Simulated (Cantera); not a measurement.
Predominance diagram of Sr at 1700 K against the partial pressures of O2 and F2 (log10, bar). Source: NASA polynomial tables (part measured, part estimated), evaluated in Cantera. Candidates: Sr(l), SrF2(s), SrO(s). Only these pure phases compete in this equilibrium. Not in the tables: the peroxide, oxide halides.

```
log p(F2) \ log p(O2)
        columns: -12, -11.4, -10.7, -10.1, -9.5, -8.8, -8.2, -7.6, -6.9, -6.3, -5.7, -5.1, -4.4, -3.8, -3.2, -2.5, -1.9, -1.3, -0.6, 0
      1  A A A A A A A A A A A A A A A A A A A A
   -0.7  B B B B B B B B B B B B B B B B B B B B
   -2.4  B B B B B B B B B B B B B B B B B B B B
   -4.1  B B B B B B B B B B B B B B B B B B B B
   -5.8  B B B B B B B B B B B B B B B B B B B B
   -7.5  B B B B B B B B B B B B B B B B B B B B
   -9.2  B B B B B B B B B B B B B B B B B B B B
  -10.9  B B B B B B B B B B B B B B B B B B B B
  -12.6  B B B B B B B B B B B B B B B B B B B B
  -14.3  B B B B B B B B B B B B B B B B B B B B
    -16  B B B B B B B B B B B B B B B B B B B C
```

A: out of reach (another gas would pass 10 bar, or a non-metal would condense); B: SrF2(s); C: SrO(s).
